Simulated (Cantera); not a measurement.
A freely propagating, adiabatic, planar premixed flame of CH4 : H2 : O2 : N2 = 1 : 0.25 : 1.52 : 7.4 (molar parts), unburnt at 625 K and 0.780 bar; mixture-averaged transport, grid criteria slope 0.08 and curve 0.16, no radiation.

Model: GRI-Mech 3.0 (53 species, 325 reactions), integrated in Cantera. Burning velocities carry a grid error of a few per cent, more on coarse grids.

Q: Predict: laminar burning velocity; thermal thickness; peak x(CH2O); peak x(H2O2).

A: 
- laminar burning velocity: 61.4 cm/s
- thermal thickness: 0.751 mm
- peak x(CH2O): 0.000813
- peak x(H2O2): 8.30e-6
